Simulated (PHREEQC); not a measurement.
## Leach liquor

Dissolve 0.034 mol/kgw H2SO4, 0.00036 mol/kgw NiSO4 and 0.013 mol/kgw Na2SO4 at 55 °C. Closed to the air; pH follows from the charge balance.

The numbers come from PHREEQC with the ion-association model, wateq4f.dat.

Q: Give the saturation index SI = log(IAP/K) of Mirabilite (Na2SO4:10H2O), Morenosite (NiSO4:7H2O), before anything precipitates. Which could form?

A: Mirabilite -5.88; Morenosite -4.18. All of them are undersaturated. (pH 1.55.)

Constants without temperature data keep their 25 °C values here.
